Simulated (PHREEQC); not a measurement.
PHREEQC input (ion-association model, phreeqc.dat):

```
SOLUTION 1
  temp 25
  units mmol/kgw
  pH 7 charge
END
USE solution 1
INCREMENTAL_REACTIONS true
KINETICS 1
  Quartz
    -formula SiO2
    -m0 0.072
    -parms 2 1
  -steps 300000 175000 279000 436000 700000 1.11e+06 1.75e+06 2.79e+06 4.36e+06 7e+06 1.11e+07 1.75e+07 2.79e+07 4.36e+07 7e+07 1.11e+08
  -cvode true
EQUILIBRIUM_PHASES 1
  CO2(g) -3.4 10
  O2(g) -0.68 10
SELECTED_OUTPUT 1
  -reset false
  -pH true
  -pe true
  -ionic_strength true
  -water true
  -kinetic_reactants Quartz
  -totals C Si C(-4) C(4)
  -molalities H+ H4SiO4 CO3-2 OH- O2 HCO3- CO2 (CO2)2 H3SiO4- H2SiO4-2
  -saturation_indices Quartz
PRINT
  -reset false
END
```

Selected output (columns that matter, 10 of 16 rows; time (s) added in front):

```
time (s)	mu	Si	m_H+	m_H4SiO4	si_Quartz	k_Quartz	dk_Quartz
300000	2.4613e-06	8.7784e-10	2.4612e-06	8.7779e-10	-5.0762	0.072	-8.7784e-10
754000	2.4613e-06	2.2063e-09	2.4612e-06	2.2062e-09	-4.676	0.072	-8.1638e-10
1.19e+06	2.4613e-06	3.482e-09	2.4612e-06	3.4818e-09	-4.4778	0.072	-1.2758e-09
3e+06	2.4613e-06	8.778e-09	2.4612e-06	8.7775e-09	-4.0762	0.072	-3.2477e-09
7.54e+06	2.4613e-06	2.206e-08	2.4612e-06	2.2059e-08	-3.676	0.072	-8.1621e-09
1.19e+07	2.4613e-06	3.4814e-08	2.4612e-06	3.4811e-08	-3.4779	0.072	-1.2753e-08
3e+07	2.4613e-06	8.7736e-08	2.4612e-06	8.773e-08	-3.0764	0.072	-3.2451e-08
7.54e+07	2.4613e-06	2.2032e-07	2.4612e-06	2.2031e-07	-2.6766	0.072	-8.1453e-08
1.19e+08	2.4613e-06	3.4746e-07	2.4612e-06	3.4744e-07	-2.4787	0.072	-1.2714e-07
3e+08	2.4613e-06	8.7352e-07	2.4613e-06	8.7347e-07	-2.0783	0.071999	-3.223e-07
```
